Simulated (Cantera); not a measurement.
Source: NASA polynomial tables (part measured, part estimated), evaluated in Cantera. Values are per mole of reaction as written; species without (g) are pure solids or liquids, kept so even where they would boil at 1 bar.

Problem. Between 300 and 1100 K, where is each reaction favourable under standard conditions?
- 2 Cl(g) + PbF2 → 2 F(g) + PbCl2

Solution. 
- 2 Cl(g) + PbF2 → 2 F(g) + PbCl2: ΔG° is 231 kJ at 300 K and 217 kJ at 1100 K; it stays positive (K < 1). ΔH° is 253 kJ and ΔS° 33 J/K at 1100 K.
